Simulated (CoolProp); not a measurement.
Vapour-liquid equilibrium of R125 (1) + CF3OCH3 (HFE-143m) (2) at 1.3 MPa; x and y are mole fractions of (1).

The numbers come from the multi-fluid Helmholtz-energy mixture model, Lemmon 2005 and Akasaka 2012; pair parameters Bell 2016 in CoolProp.

Question: Give the bubble temperature and the first vapour's composition at x = 0.05, 0.45, 0.95. Is there an azeotrope?

Answer: x = 0.05: 327.2 K, y = 0.081; x = 0.45: 312.2 K, y = 0.596; x = 0.95: 297.2 K, y = 0.973. No azeotrope shows between x = 0.05 and 0.95.

The pair parameters rest on a limited set of measurements; away from them the model extrapolates.
